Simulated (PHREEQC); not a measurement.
Part of a PHREEQC output (ion-association model, phreeqc.dat) (species under 1e-09 mol/kgw left out):

```
Initial solution 1.

-----------------------------Solution composition------------------------------

	Elements           Molality       Moles

	F                 3.790e-02   3.790e-02
	K                 2.900e-03   2.900e-03

----------------------------Description of solution----------------------------

                                       pH  =   2.419      Charge balance
                                       pe  =   4.000
    Specific Conductance (µS/cm,  20°C)  = 1674
                        Density (g/cm³)  =   0.99867
                               Volume (L)  =   1.00220
                        Activity of water  =   0.999
                 Ionic strength (mol/kgw)  =   7.021e-03
                       Mass of water (kg)  =   1.000e+00
                 Total alkalinity (eq/kg)  =  -3.500e-02
                       Temperature (°C)  =  20.00
                  Electrical balance (eq)  =  -2.011e-11
 Percent error, 100*(Cat-|An|)/(Cat+|An|)  =  -0.00
                               Iterations  =   7
                                  Total H  = 1.110474e+02
                                  Total O  = 5.550622e+01

----------------------------Distribution of species----------------------------

                                               Log       Log       Log    mole V
   Species          Molality    Activity  Molality  Activity     Gamma  cm³/mol

   H+              4.121e-03   3.811e-03    -2.385    -2.419    -0.034      0.00
   H2O             5.551e+01   9.992e-01     1.744    -0.000     0.000     18.05
F             3.790e-02
   HF              3.018e-02   3.023e-02    -1.520    -1.520     0.001     12.26
   F-              6.319e-03   5.781e-03    -2.199    -2.238    -0.039     -1.34
   HF2-            7.018e-04   6.429e-04    -3.154    -3.192    -0.038     21.86
K             2.900e-03
   K+              2.900e-03   2.654e-03    -2.538    -2.576    -0.039      8.88

------------------------------Saturation indices-------------------------------

  Phase               SI** log IAP   log K(293 K,   1 atm)

  H2(g)           -12.88    -15.97   -3.09  H2
  H2O(g)           -1.63     -0.00    1.63  H2O
  O2(g)           -59.24    -62.09   -2.85  O2

**For a gas, SI = log10(fugacity). Fugacity = pressure * phi / 1 atm.
  For ideal gases, phi = 1.
```

Problem. What share of the F does its main species hold, and what mean charge does dissolved F carry?

Solution. HF holds 80 % of the F; over all its species the charge per F is -0.19.

Precipitation was switched off in this run. Rows of some solids may be left out of the saturation table. The pe isn't typed and stays at its default of 4, so the indices of metals, sulfur and redox gases mean little. The printed conductance leaves out ions that have no diffusion coefficient in the database.
